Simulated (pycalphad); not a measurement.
**Effect of Cu content in Mg-Si-Cu**

CALPHAD calculation (pycalphad, COST 507 light-alloy database (1999)), 1 atm. The database dates from 1999; later assessments differ in places, in temperatures and in the compounds included. Amounts are mole fractions of atoms.

| alloy | liquidus (K) | first solid | solidus (K) | phases at 700 K |
|---|---|---|---|---|
| Mg-14.53Si-0.24Cu (at.%) | (withheld) | MG2SI | 752 | (withheld) |
| Mg-14.53Si-0.73Cu (at.%) | 1225 | MG2SI | 752 | hcp 0.54, MG2SI 0.44, CUMG2 0.02 |
| Mg-14.53Si-0.98Cu (at.%) | 1224 | MG2SI | 752 | hcp 0.54, MG2SI 0.44, CUMG2 0.03 |
| Mg-14.53Si-1.47Cu (at.%) | 1221 | MG2SI | 752 | hcp 0.52, MG2SI 0.44, CUMG2 0.04 |
| Mg-14.53Si-1.96Cu (at.%) | 1218 | MG2SI | 752 | hcp 0.51, MG2SI 0.44, CUMG2 0.06 |
| Mg-14.53Si-3.92Cu (at.%) | 1207 | MG2SI | 752 | hcp 0.45, MG2SI 0.44, CUMG2 0.12 |

Some entries are withheld; supply them.


- Mg-14.53Si-0.24Cu (at.%), liquidus (K): 1228
- Mg-14.53Si-0.24Cu (at.%), phases at 700 K: hcp 0.56, MG2SI 0.44, CUMG2 0.01

Database names, with the compositions (at.%) that they take in these runs: MG2SI: Mg 67 Si 33; CUMG2: Mg 67 Cu 33.
